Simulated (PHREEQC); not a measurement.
PHREEQC input (ion-association model, phreeqc.dat):

```
SOLUTION 1
  temp 90
  units mol/kgw
  pH 7 charge
  Cl 0.573
  Cu(2) 0.26
  S(6) 0.023
  Na 0.053
END
```

Output:

```
Initial solution 1.

-----------------------------Solution composition------------------------------

	Elements           Molality       Moles

	Cl                5.730e-01   5.730e-01
	Cu(2)             2.600e-01   2.600e-01
	Na                5.300e-02   5.300e-02
	S(6)              2.300e-02   2.300e-02

----------------------------Description of solution----------------------------

                                       pH  =   1.636      Charge balance
                                       pe  =   4.000
    Specific Conductance (µS/cm,  90°C)  = 91341
                        Density (g/cm³)  =   0.99853
                               Volume (L)  =   1.04184
                        Activity of water  =   0.988
                 Ionic strength (mol/kgw)  =   4.476e-01
                       Mass of water (kg)  =   1.000e+00
                 Total alkalinity (eq/kg)  =  -4.600e-02
                       Temperature (°C)  =  90.00
                  Electrical balance (eq)  =   1.253e-13
 Percent error, 100*(Cat-|An|)/(Cat+|An|)  =   0.00
                               Iterations  =   9
                                  Total H  = 1.110584e+02
                                  Total O  = 5.559822e+01

----------------------------Distribution of species----------------------------

                                               Log       Log       Log    mole V
   Species          Molality    Activity  Molality  Activity     Gamma  cm³/mol

   H+              3.109e-02   2.313e-02    -1.507    -1.636    -0.128      0.00
   OH-             2.777e-11   1.681e-11   -10.556   -10.774    -0.218     -3.57
   H2O             5.551e+01   9.878e-01     1.744    -0.005     0.000     18.66
Cl            5.730e-01
   Cl-             3.566e-01   2.215e-01    -0.448    -0.655    -0.207     17.89
   CuCl+           1.746e-01   1.089e-01    -0.758    -0.963    -0.205     -6.32
   CuCl2           2.081e-02   2.307e-02    -1.682    -1.637     0.045     70.03
   CuCl3-          7.481e-05   4.667e-05    -4.126    -4.331    -0.205     (0)
   CuCl4-2         9.626e-07   1.782e-07    -6.017    -6.749    -0.732     (0)
Cu(2)         2.600e-01
   CuCl+           1.746e-01   1.089e-01    -0.758    -0.963    -0.205     -6.32
   Cu+2            6.150e-02   1.339e-02    -1.211    -1.873    -0.662    -26.86
   CuCl2           2.081e-02   2.307e-02    -1.682    -1.637     0.045     70.03
   CuSO4           3.014e-03   3.342e-03    -2.521    -2.476     0.045     17.28
   CuCl3-          7.481e-05   4.667e-05    -4.126    -4.331    -0.205     (0)
   CuCl4-2         9.626e-07   1.782e-07    -6.017    -6.749    -0.732     (0)
   Cu2(OH)2+2      1.204e-08   2.863e-09    -7.919    -8.543    -0.624     (0)
   CuOH+           9.168e-09   5.719e-09    -8.038    -8.243    -0.205     (0)
   Cu(OH)2         4.603e-13   5.102e-13   -12.337   -12.292     0.045     (0)
   Cu(OH)3-        1.880e-24   1.313e-24   -23.726   -23.882    -0.156     (0)
   Cu(OH)4-2       4.705e-35   1.119e-35   -34.327   -34.951    -0.624     (0)
H(0)          4.017e-15
   H2              2.009e-15   2.227e-15   -14.697   -14.652     0.045     28.57
Na            5.300e-02
   Na+             5.268e-02   3.592e-02    -1.278    -1.445    -0.166      0.92
   NaSO4-          3.198e-04   2.134e-04    -3.495    -3.671    -0.176     14.96
   NaOH            5.448e-23   6.039e-23   -22.264   -22.219     0.045     (0)
O(0)          0.000e+00
   O2              0.000e+00   0.000e+00   -45.908   -45.864     0.045     33.54
S(6)          2.300e-02
   HSO4-           1.491e-02   1.041e-02    -1.827    -1.983    -0.156     42.11
   SO4-2           4.757e-03   8.453e-04    -2.323    -3.073    -0.750     18.59
   CuSO4           3.014e-03   3.342e-03    -2.521    -2.476     0.045     17.28
   NaSO4-          3.198e-04   2.134e-04    -3.495    -3.671    -0.176     14.96

------------------------------Saturation indices-------------------------------

  Phase               SI** log IAP   log K(363 K,   1 atm)

  H2(g)           -11.54    -14.65   -3.12  H2
  H2O(g)           -0.17     -0.01    0.16  H2O
  Halite           -3.71     -2.10    1.61  NaCl
  O2(g)           -42.75    -45.86   -3.11  O2

**For a gas, SI = log10(fugacity). Fugacity = pressure * phi / 1 atm.
  For ideal gases, phi = 1.
```

This is a speciation only: nothing precipitates in the calculation. Constants without temperature data keep their 25 °C values here. Rows of some solids may be left out of the saturation table. The pe isn't typed and stays at its default of 4, so the indices of metals, sulfur and redox gases mean little. The printed conductance leaves out ions that have no diffusion coefficient in the database. Solids whose constants lack an enthalpy keep their 25 °C log K in the table.
